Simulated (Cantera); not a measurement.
Cantera run:

```python
import numpy as np
import cantera as ct

gas_names = """
    NH3 O3 H2O2
""".split()
cond_names = """
    V2O4(I) V2O4(II) V2O4(L) VN(s)
""".split()


# ... load() reads the species with a 1 bar reference pressure and builds the phases ...
species = {s.name: s for s in load("nasa_gas.yaml", gas_names) + load("nasa_condensed.yaml", cond_names)}
# Each term lists the table entries of one substance; the one whose range holds T is used.
reactions = {
    '6 NH3(g) + 3 V2O4 + 2 O3(g) = 9 H2O2(g) + 6 VN':
        [(-6, ['NH3']), (-3, ['V2O4(I)', 'V2O4(II)', 'V2O4(L)']), (-2, ['O3']), (9, ['H2O2']), (6, ['VN(s)'])],
}


def pick(names, T):
    return next(species[n] for n in names if species[n].thermo.min_temp <= T <= species[n].thermo.max_temp)


results = []
for label, terms in reactions.items():
    print(label)
    print("     T/K   dH/kJ  dS/(J/K)   dG/kJ   log10 K")
    for T in [798, 948, 1098, 1248, 1398, 1548, 1698, 1848, 1998]:
        used = [(nu, pick(names, T)) for nu, names in terms]
        dH = sum(nu * s.thermo.h(T) for nu, s in used) / 1e6
        dS = sum(nu * s.thermo.s(T) for nu, s in used) / 1e3
        dG = dH - T * dS / 1e3
        logK = -dG * 1e6 / (ct.gas_constant * T * np.log(10))
        results.append((label, T, dH, dS, dG, logK, [s.name for _, s in used]))
        print(f"{T:8g} {dH:8.1f} {dS:8.1f} {dG:8.1f} {logK:8.2f}")
```

Output:

```
6 NH3(g) + 3 V2O4 + 2 O3(g) = 9 H2O2(g) + 6 VN
     T/K   dH/kJ  dS/(J/K)   dG/kJ   log10 K
     798   1693.9    265.1   1482.3   -97.02
     948   1686.8    257.0   1443.1   -79.52
    1098   1679.8    250.1   1405.1   -66.84
    1248   1673.0    244.3   1368.0   -57.26
    1398   1666.2    239.2   1331.8   -49.76
    1548   1659.1    234.4   1296.3   -43.74
    1698   1651.5    229.7   1261.5   -38.81
    1848   1303.8     38.2   1233.1   -34.85
    1998   1279.4     25.5   1228.4   -32.11
```

Cantera with NASA thermochemical tables; ideal gases at 1 bar, condensed phases pure. VN: taken at fixed stoichiometry. Condensed species are held in their standard states even where they would react or evaporate.
